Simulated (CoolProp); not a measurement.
Vapour-liquid equilibrium of R125 (1) + CF3OCH3 (HFE-143m) (2) at 2.55 bar; x and y are mole fractions of (1).

Computed with CoolProp (multi-fluid Helmholtz-energy mixture model, Lemmon 2005 and Akasaka 2012; pair parameters Bell 2016).

### Question
Give the bubble temperature and the first vapour's composition at x = 0.5, 0.8, 0.95. Is there an azeotrope?

### Answer
x = 0.5: -16.4 °C, y = 0.721; x = 0.8: -23.4 °C, y = 0.916; x = 0.95: -26.3 °C, y = 0.981. No azeotrope shows between x = 0.05 and 0.95.

Pair parameters are fitted to limited data, so mixtures are less certain than the pure fluids.
